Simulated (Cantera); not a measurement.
A perfectly stirred reactor is fed with C2H4 : O2 : N2 = 1 : 3.9 : 14.6 (molar parts), at 26000 Pa; it is adiabatic with a 523 K inlet, and is followed from long to short residence time, starting on the burning branch (τ in s: 0.17, 0.072, 0.031, 0.013, 0.0056, 0.0024, 0.001, 0.00044, 0.00019, 8.1e-05, 3.4e-05, 1.5e-05, 6.3e-06).

Cantera simulation using GRI-Mech 3.0 (53 species, 325 reactions); the numbers are that mechanism's predictions, not measurements. GRI-Mech 3.0 was tuned for natural gas; its chemistry of ethylene as a main component is partial and can be far from experiment.

### Question
Predict: blow-out, bracketed by the residence times tried; x(C2H4) at τ = 0.170 s; x(O2) at τ = 0.170 s; x(H) at τ = 0.170 s; x(H2) at τ = 0.170 s; x(NO) at τ = 0.170 s; x(C2H4) at τ = 1.00 ms; x(O2) at τ = 1.00 ms; x(H) at τ = 1.00 ms; x(H2) at τ = 1.00 ms; x(NO) at τ = 1.00 ms.

### Answer
```json
{
 "blow_out_bracketed_by_the_residence_times_tried": "burning at 0.190 ms, out at 81.0 µs",
 "x(C2H4) at τ = 0.170 s": "1.49e-6",
 "x(O2) at τ = 0.170 s": "0.0478",
 "x(H) at τ = 0.170 s": "0.000866",
 "x(H2) at τ = 0.170 s": "0.00181",
 "x(NO) at τ = 0.170 s": "0.00207",
 "x(C2H4) at τ = 1.00 ms": "8.41e-5",
 "x(O2) at τ = 1.00 ms": "0.0594",
 "x(H) at τ = 1.00 ms": "0.0120",
 "x(H2) at τ = 1.00 ms": "0.00762",
 "x(NO) at τ = 1.00 ms": "3.22e-5"
}
```
